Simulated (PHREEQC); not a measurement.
PHREEQC input (ion-association model, phreeqc.dat):

```
SOLUTION 1
  temp 75
  units mol/kgw
  pH 7 charge
  Cl 0.13775
  Fe(3) 0.011
  Cu(2) 0.052
  Na 0.00033
  C(4) 1 CO2(g) -1
END
```

Output:

```
Initial solution 1.

-----------------------------Solution composition------------------------------

	Elements           Molality       Moles

	C(4)              1.292e-03   1.292e-03  Equilibrium with CO2(g)
	Cl                1.378e-01   1.378e-01
	Cu(2)             5.200e-02   5.200e-02
	Fe(3)             1.100e-02   1.100e-02
	Na                3.300e-04   3.300e-04

----------------------------Description of solution----------------------------

                                       pH  =   2.206      Charge balance
                                       pe  =   4.000
    Specific Conductance (µS/cm,  75°C)  = 25442
                        Density (g/cm³)  =   0.98246
                               Volume (L)  =   1.02701
                        Activity of water  =   0.997
                 Ionic strength (mol/kgw)  =   1.553e-01
                       Mass of water (kg)  =   1.000e+00
                 Total alkalinity (eq/kg)  =  -2.242e-02
                       Total CO2 (mol/kg)  =   1.292e-03
                       Temperature (°C)  =  75.00
                  Electrical balance (eq)  =   1.522e-13
 Percent error, 100*(Cat-|An|)/(Cat+|An|)  =   0.00
                               Iterations  =  12
                                  Total H  = 1.110277e+02
                                  Total O  = 5.551623e+01

----------------------------Distribution of species----------------------------

                                               Log       Log       Log    mole V
   Species          Molality    Activity  Molality  Activity     Gamma  cm³/mol

   H+              7.852e-03   6.218e-03    -2.105    -2.206    -0.101      0.00
   OH-             4.667e-11   3.290e-11   -10.331   -10.483    -0.152     -3.71
   H2O             5.551e+01   9.969e-01     1.744    -0.001     0.000     18.48
C(4)          1.292e-03
   CO2             1.291e-03   1.338e-03    -2.889    -2.874     0.016     37.08
   CuHCO3+         6.418e-07   4.722e-07    -6.193    -6.326    -0.133     (0)
   HCO3-           1.377e-07   1.022e-07    -6.861    -6.991    -0.130     26.42
   (CO2)2          1.099e-07   1.139e-07    -6.959    -6.944     0.016     74.15
   CuCO3           5.883e-11   6.098e-11   -10.230   -10.215     0.016     (0)
   NaHCO3          1.061e-11   1.099e-11   -10.974   -10.959     0.016      1.80
   CO3-2           4.059e-15   1.231e-15   -14.392   -14.910    -0.518     -6.35
   NaCO3-          6.586e-17   4.846e-17   -16.181   -16.315    -0.133      0.75
   Cu(CO3)2-2      3.226e-22   9.453e-23   -21.491   -22.024    -0.533     (0)
Cl            1.378e-01
   Cl-             1.102e-01   7.848e-02    -0.958    -1.105    -0.147     18.10
   CuCl+           2.215e-02   1.585e-02    -1.655    -1.800    -0.145     -6.19
   FeCl+2          3.132e-03   9.146e-04    -2.504    -3.039    -0.535     (0)
   CuCl2           1.024e-03   1.061e-03    -2.990    -2.974     0.016     64.77
   FeCl2+          1.122e-04   8.250e-05    -3.950    -4.084    -0.134     (0)
   CuCl3-          8.817e-07   6.311e-07    -6.055    -6.200    -0.145     (0)
   FeCl3           6.247e-07   6.474e-07    -6.204    -6.189     0.016     (0)
   CuCl4-2         2.291e-09   6.689e-10    -8.640    -9.175    -0.535     (0)
Cu(2)         5.200e-02
   Cu+2            2.883e-02   9.220e-03    -1.540    -2.035    -0.495    -26.86
   CuCl+           2.215e-02   1.585e-02    -1.655    -1.800    -0.145     -6.19
   CuCl2           1.024e-03   1.061e-03    -2.990    -2.974     0.016     64.77
   CuCl3-          8.817e-07   6.311e-07    -6.055    -6.200    -0.145     (0)
   CuHCO3+         6.418e-07   4.722e-07    -6.193    -6.326    -0.133     (0)
   Cu2(OH)2+2      2.291e-08   6.712e-09    -7.640    -8.173    -0.533     (0)
   CuOH+           2.065e-08   1.478e-08    -7.685    -7.830    -0.145     (0)
   CuCl4-2         2.291e-09   6.689e-10    -8.640    -9.175    -0.535     (0)
   CuCO3           5.883e-11   6.098e-11   -10.230   -10.215     0.016     (0)
   Cu(OH)2         4.777e-12   4.951e-12   -11.321   -11.305     0.016     (0)
   Cu(CO3)2-2      3.226e-22   9.453e-23   -21.491   -22.024    -0.533     (0)
   Cu(OH)3-        6.501e-23   4.783e-23   -22.187   -22.320    -0.133     (0)
   Cu(OH)4-2       5.221e-33   1.530e-33   -32.282   -32.815    -0.533     (0)
Fe(3)         1.100e-02
   FeOH+2          4.379e-03   1.279e-03    -2.359    -2.893    -0.535     (0)
   FeCl+2          3.132e-03   9.146e-04    -2.504    -3.039    -0.535     (0)
   Fe2(OH)2+4      1.017e-03   7.500e-06    -2.992    -5.125    -2.132     (0)
   Fe+3            8.104e-04   9.931e-05    -3.091    -4.003    -0.912     (0)
   Fe(OH)2+        4.640e-04   3.444e-04    -3.333    -3.463    -0.130     (0)
   FeCl2+          1.122e-04   8.250e-05    -3.950    -4.084    -0.134     (0)
   Fe3(OH)4+5      2.229e-05   1.038e-08    -4.652    -7.984    -3.332     (0)
   FeCl3           6.247e-07   6.474e-07    -6.204    -6.189     0.016     (0)
   Fe(OH)3         4.437e-08   4.598e-08    -7.353    -7.337     0.016     (0)
   Fe(OH)4-        5.064e-14   3.758e-14   -13.296   -13.425    -0.130     (0)
H(0)          3.449e-16
   H2              1.725e-16   1.787e-16   -15.763   -15.748     0.016     28.58
Na            3.300e-04
   Na+             3.300e-04   2.438e-04    -3.481    -3.613    -0.132      0.45
   NaHCO3          1.061e-11   1.099e-11   -10.974   -10.959     0.016      1.80
   NaCO3-          6.586e-17   4.846e-17   -16.181   -16.315    -0.133      0.75
   NaOH            7.740e-25   8.021e-25   -24.111   -24.096     0.016     (0)
O(0)          0.000e+00
   O2              0.000e+00   0.000e+00   -47.084   -47.068     0.016     32.99

------------------------------Saturation indices-------------------------------

  Phase               SI** log IAP   log K(348 K,   1 atm)

  CO2(g)           -1.00     -2.87   -1.87  CO2	 Pressure   0.1 atm, phi 1.000
  Fe(OH)3(a)       -2.28      2.61    4.89  Fe(OH)3
  Goethite          5.14      2.61   -2.52  FeOOH
  H2(g)           -12.62    -15.75   -3.13  H2
  H2O(g)           -0.42     -0.00    0.42  H2O
  Halite           -6.32     -4.72    1.60  NaCl
  Hematite         12.48      5.23   -7.26  Fe2O3
  O2(g)           -43.97    -47.07   -3.10  O2

**For a gas, SI = log10(fugacity). Fugacity = pressure * phi / 1 atm.
  For ideal gases, phi = 1.
```

No solid was allowed to form. Examples of supersaturated solids here: Hematite (slow to form), Goethite (slow to form). Others may be too. Constants without temperature data keep their 25 °C values here. Rows of some solids may be left out of the saturation table. The pe isn't typed and stays at its default of 4, so the indices of metals, sulfur and redox gases mean little. The printed conductance leaves out ions that have no diffusion coefficient in the database. Solids whose constants lack an enthalpy keep their 25 °C log K in the table.
